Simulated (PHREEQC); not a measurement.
Part of a PHREEQC output (ion-association model, phreeqc.dat) (species under 1e-09 mol/kgw left out):

```
Initial solution 1.

-----------------------------Solution composition------------------------------

	Elements           Molality       Moles

	B                 1.900e-04   1.900e-04
	Cl                2.600e-01   2.600e-01
	F                 3.384e-01   3.384e-01
	Si                5.400e-02   5.400e-02

----------------------------Description of solution----------------------------

                                       pH  =   0.553      Charge balance
                                       pe  =   4.000
    Specific Conductance (µS/cm,  42°C)  = 150810
                        Density (g/cm³)  =   1.00130
                               Volume (L)  =   1.01632
                        Activity of water  =   0.988
                 Ionic strength (mol/kgw)  =   4.186e-01
                       Mass of water (kg)  =   1.000e+00
                 Total alkalinity (eq/kg)  =  -5.984e-01
                       Temperature (°C)  =  42.00
                  Electrical balance (eq)  =  -7.068e-14
 Percent error, 100*(Cat-|An|)/(Cat+|An|)  =  -0.00
                               Iterations  =  16
                                  Total H  = 1.114039e+02
                                  Total O  = 5.551105e+01

----------------------------Distribution of species----------------------------

                                               Log       Log       Log    mole V
   Species          Molality    Activity  Molality  Activity     Gamma  cm³/mol

   H+              3.658e-01   2.800e-01    -0.437    -0.553    -0.116      0.00
   H2O             5.551e+01   9.881e-01     1.744    -0.005     0.000     18.17
B             1.900e-04
   BF4-            1.733e-04   1.254e-04    -3.761    -3.902    -0.141     (0)
   H3BO3           1.240e-05   1.366e-05    -4.907    -4.865     0.042     40.29
   BF3OH-          3.855e-06   2.789e-06    -5.414    -5.555    -0.141     (0)
   BF2(OH)2-       4.185e-07   3.028e-07    -6.378    -6.519    -0.141     (0)
Cl            2.600e-01
   Cl-             2.600e-01   1.701e-01    -0.585    -0.769    -0.184     18.92
F             3.384e-01
   SiF6-2          5.280e-02   1.162e-02    -1.277    -1.935    -0.657     45.83
   HF              2.081e-02   2.292e-02    -1.682    -1.640     0.042     13.12
   BF4-            1.733e-04   1.254e-04    -3.761    -3.902    -0.141     (0)
   F-              6.227e-05   3.979e-05    -4.206    -4.400    -0.195     -0.68
   HF2-            5.335e-06   3.859e-06    -5.273    -5.413    -0.141     23.22
   BF3OH-          3.855e-06   2.789e-06    -5.414    -5.555    -0.141     (0)
   BF2(OH)2-       4.185e-07   3.028e-07    -6.378    -6.519    -0.141     (0)
Si            5.400e-02
   SiF6-2          5.280e-02   1.162e-02    -1.277    -1.935    -0.657     45.83
   H4SiO4          1.199e-03   1.320e-03    -2.921    -2.879     0.042     50.92

------------------------------Saturation indices-------------------------------

  Phase               SI** log IAP   log K(315 K,   1 atm)

  Chalcedony        0.50     -2.87   -3.36  SiO2
  H2(g)            -9.20    -12.33   -3.13  H2
  H2O(g)           -1.10     -0.01    1.09  H2O
  O2(g)           -59.55    -62.55   -2.99  O2
  Quartz            0.87     -2.87   -3.74  SiO2
  SiO2(a)          -0.29     -2.87   -2.58  SiO2

**For a gas, SI = log10(fugacity). Fugacity = pressure * phi / 1 atm.
  For ideal gases, phi = 1.
```

Question: What share of the Si does its main species hold, and what mean charge does dissolved Si carry?

Answer: SiF6-2 holds 98 % of the Si; over all its species the charge per Si is -1.96.

Precipitation was switched off in this run. Examples of supersaturated solids here: Quartz (slow to form), Chalcedony (slow to form). Others may be too. At this temperature some constants are extrapolated from 25 °C, and those without enthalpy data are left unchanged. SiF6-2 is the database's only silicon fluoride. Real BF4- forms and hydrolyses slowly; the run takes it at equilibrium. Rows of some solids may be left out of the saturation table. The pe isn't typed and stays at its default of 4, so the indices of metals, sulfur and redox gases mean little. The printed conductance leaves out ions that have no diffusion coefficient in the database. Solids whose constants lack an enthalpy keep their 25 °C log K in the table.
